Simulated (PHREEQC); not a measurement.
Part of a PHREEQC output (ion-association model, wateq4f.dat) (species under 1e-09 mol/kgw left out):

```
Initial solution 1.

-----------------------------Solution composition------------------------------

	Elements           Molality       Moles

	Cl                6.500e-01   6.500e-01
	Na                3.800e-04   3.800e-04
	S(6)              1.900e-04   1.900e-04
	Si                1.000e-05   1.000e-05

----------------------------Description of solution----------------------------

                                       pH  =   0.315      Charge balance
                                       pe  =   4.000
                        Activity of water  =   0.978
                 Ionic strength (mol/kgw)  =   6.502e-01
                       Mass of water (kg)  =   1.000e+00
                 Total alkalinity (eq/kg)  =  -6.500e-01
                       Temperature (°C)  =  56.00
                  Electrical balance (eq)  =   1.532e-16
 Percent error, 100*(Cat-|An|)/(Cat+|An|)  =   0.00
                               Iterations  =  11
                                  Total H  = 1.116625e+02
                                  Total O  = 5.550702e+01

----------------------------Distribution of species----------------------------

                                               Log       Log       Log    mole V
   Species          Molality    Activity  Molality  Activity     Gamma  cm³/mol

   H+              6.498e-01   4.844e-01    -0.187    -0.315    -0.128      0.00
   H2O             5.551e+01   9.779e-01     1.744    -0.010     0.000     18.29
Cl            6.500e-01
   Cl-             6.500e-01   3.962e-01    -0.187    -0.402    -0.215     (0)
Na            3.800e-04
   Na+             3.800e-04   2.620e-04    -3.420    -3.582    -0.161     (0)
   NaSO4-          2.754e-09   1.829e-09    -8.560    -8.738    -0.178     (0)
S(6)          1.900e-04
   HSO4-           1.831e-04   1.162e-04    -3.737    -3.935    -0.197     (0)
   SO4-2           6.867e-06   1.165e-06    -5.163    -5.934    -0.770     (0)
   NaSO4-          2.754e-09   1.829e-09    -8.560    -8.738    -0.178     (0)
Si            1.000e-05
   H4SiO4          1.000e-05   1.162e-05    -5.000    -4.935     0.065     (0)

------------------------------Saturation indices-------------------------------

  Phase               SI** log IAP   log K(329 K,   1 atm)

  Chalcedony       -1.69     -4.92   -3.23  SiO2
  Cristobalite     -1.71     -4.92   -3.21  SiO2
  H2(g)            -8.63    -11.90   -3.27  H2
  H2O(g)           -0.79     -0.01    0.78  H2O
  Halite           -5.63     -3.98    1.65  NaCl
  Mirabilite      -13.39    -13.19    0.20  Na2SO4:10H2O
  O2(g)           -56.48    -59.54   -3.05  O2
  Quartz           -1.35     -4.92   -3.57  SiO2
  Silicagel        -2.20     -4.92   -2.71  SiO2
  SiO2(a)          -2.43     -4.92   -2.48  SiO2
  Thenardite      -12.88    -13.10   -0.22  Na2SO4

**For a gas, SI = log10(fugacity). Fugacity = pressure * phi / 1 atm.
  For ideal gases, phi = 1.
```

Problem. What share of the S does its main species hold, and what mean charge does dissolved S carry?

Solution. HSO4- holds 96 % of the S; over all its species the charge per S is -1.04.

No solid was allowed to form. Away from 25 °C the constants follow the database's enthalpies or fits; those with neither stay at their 25 °C values. Rows of some solids may be left out of the saturation table. The pe isn't typed and stays at its default of 4, so the indices of metals, sulfur and redox gases mean little. Solids whose constants lack an enthalpy keep their 25 °C log K in the table.
